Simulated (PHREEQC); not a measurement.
NaOH is added in steps, without added water, to 1 kg of water holding 0.0012 mol/kgw Na2HAsO4, 0.001 mol/kgw HCl and 0.00018 mol/kgw CuSO4, at 25 °C. O2 is buffered at 0.21 atm. CO2 from the air is kept out. Solids allowed: Tenorite, Brochantite, Antlerite, Atacamite, Cu3(AsO4)2:6w, Halite, Mirabilite, Chalcanthite. Others were left out.

Base run: PHREEQC, ion-association model, wateq4f.dat. Each further column changes one thing. The table gives pH.

| NaOH added (mol) | base | CuSO4 left out | Na2HAsO4 replaced by NaAlO2 at the same molality | 1.9e-05 mol/kgw CO2 added | no solid may form |
|---|---|---|---|---|---|
| 0 | 5.45 | 6.39 | 5.91 | 5.45 | (withheld) |
| 0.0003625 | 6.71 | 7.02 | 10.02 | 6.68 | 6.80 |
| 0.000725 | 7.02 | 7.60 | 10.47 | 7.00 | 7.16 |
| 0.001087 | 7.60 | 9.79 | 10.68 | 7.56 | 7.63 |
| 0.00145 | 9.80 | 10.49 | 10.82 | 9.67 | 9.80 |
| 0.001813 | 10.49 | 10.76 | (withheld) | 10.46 | 10.49 |
| 0.002175 | 10.75 | 10.92 | 11.01 | 10.74 | 10.75 |
| 0.002537 | 10.92 | 11.04 | 11.08 | 10.91 | 10.92 |
| 0.0029 | 11.04 | 11.14 | (withheld) | 11.03 | 11.04 |

Problem. Complete the blanks.

Solution. 
- 0, no solid may form: 6.30
- 0.001813, Na2HAsO4 replaced by NaAlO2 at the same molality: 10.93
- 0.0029, Na2HAsO4 replaced by NaAlO2 at the same molality: 11.16

The database has no arsenate complexes of Cu. The database's constant for dissolved Cu(OH)2 is higher than later reviews accept.  In at least one series the solution becomes supersaturated in solids that the run did not let form, among them Tenorite, Brochantite, Antlerite, Atacamite, Cu3(AsO4)2:6w. Solids allowed in the column 'CuSO4 left out': Halite. Solids allowed in the column 'Na2HAsO4 replaced by NaAlO2 at the same molality': Boehmite, Tenorite, Brochantite, Antlerite, Atacamite, Basaluminite, Halite, Mirabilite, Chalcanthite. Solids allowed in the column '1.9e-05 mol/kgw CO2 added': Tenorite, Malachite, Brochantite, Antlerite, Atacamite, Cu3(AsO4)2:6w, Halite, Mirabilite, Chalcanthite, Nahcolite, Natron.
